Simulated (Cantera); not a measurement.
A Cantera script and its output.

```python
import numpy as np
import cantera as ct

gas = ct.Solution("gri30.yaml")
gas.TPX = 1775, 480000, {'C2H4': 1, 'O2': 4.55, 'N2': 17.1}
reactor = ct.IdealGasConstPressureReactor(gas, energy="on", clone=False)
net = ct.ReactorNet([reactor])
net.rtol, net.atol = 1e-08, 1e-16
show = ['C2H4', 'O2', 'CH4', 'C2H2', 'NO', 'H2', 'HO2']
times = np.geomspace(1e-06, 0.6, 12)

steps = ct.SolutionArray(gas, extra=["t"])
rows = []
print(f"{'t/s':>10s}{'T/K':>9s}{'P/Pa':>11s}" + "".join(f"{s:>11s}" for s in show))
for t in times:
    while net.time < t:
        t_next = net.step()
        steps.append(gas.state, t=t_next)
    rows.append([np.interp(t, steps.t, y) for y in (steps.T, steps.P, *steps(*show).X.T)])
    print(f"{t:10.3e}{rows[-1][0]:9.1f}{rows[-1][1]:11.4g}" + "".join(f"{x:11.3e}" for x in rows[-1][2:]))
rate = np.gradient(steps.T, steps.t)
print("integrator steps:", len(steps.t))
if steps.T.max() > steps.T[0] + 200:
    print(f"time of steepest temperature rise: {steps.t[rate.argmax()]:.4e} s")
gas.TPX = 1775, 480000, {'C2H4': 1, 'O2': 4.55, 'N2': 17.1}
gas.equilibrate("HP")
print(f"equilibrium (HP): T = {gas.T:.1f} K  " + "  ".join(f"{s} {gas[s].X[0]:.3e}" for s in show))
```

Result:

```
       t/s      T/K       P/Pa       C2H4         O2        CH4       C2H2         NO         H2        HO2
 1.000e-06   1774.8    4.8e+05  4.407e-02  2.008e-01  1.280e-07  4.925e-05  1.372e-12  5.473e-05  8.518e-06
 3.352e-06   2112.5    4.8e+05  7.248e-03  1.460e-01  5.855e-04  3.407e-03  7.249e-07  1.777e-02  5.746e-04
 1.123e-05   2664.0    4.8e+05  6.885e-24  7.407e-02  2.595e-16  5.753e-19  2.868e-04  6.271e-03  1.516e-05
 3.766e-05   2865.6    4.8e+05  2.219e-24  7.127e-02  2.448e-16  5.780e-19  1.818e-03  3.904e-03  1.807e-05
 1.262e-04   2877.3    4.8e+05  2.038e-24  6.879e-02  2.523e-16  5.613e-19  6.575e-03  3.696e-03  1.826e-05
 4.231e-04   2866.3    4.8e+05  1.992e-24  6.460e-02  2.533e-16  5.308e-19  1.569e-02  3.679e-03  1.711e-05
 1.418e-03   2860.1    4.8e+05  1.965e-24  6.227e-02  2.539e-16  5.139e-19  2.078e-02  3.671e-03  1.647e-05
 4.753e-03   2859.9    4.8e+05  1.964e-24  6.219e-02  2.540e-16  5.133e-19  2.094e-02  3.671e-03  1.645e-05
 1.593e-02   2859.9    4.8e+05  1.964e-24  6.219e-02  2.540e-16  5.133e-19  2.094e-02  3.671e-03  1.645e-05
 5.340e-02   2859.9    4.8e+05  1.964e-24  6.219e-02  2.540e-16  5.133e-19  2.094e-02  3.671e-03  1.645e-05
 1.790e-01   2859.9    4.8e+05  1.964e-24  6.219e-02  2.540e-16  5.133e-19  2.094e-02  3.671e-03  1.645e-05
 6.000e-01   2859.9    4.8e+05  1.964e-24  6.219e-02  2.540e-16  5.133e-19  2.094e-02  3.671e-03  1.645e-05
integrator steps: 1553
time of steepest temperature rise: 3.5317e-06 s
equilibrium (HP): T = 2859.9 K  C2H4 2.321e-24  O2 6.219e-02  CH4 3.580e-16  C2H2 5.531e-19  NO 2.094e-02  H2 3.671e-03  HO2 1.645e-05
```

Model: GRI-Mech 3.0 (53 species, 325 reactions), integrated in Cantera. GRI-Mech 3.0 was tuned for natural gas; its chemistry of ethylene as a main component is partial and can be far from experiment.
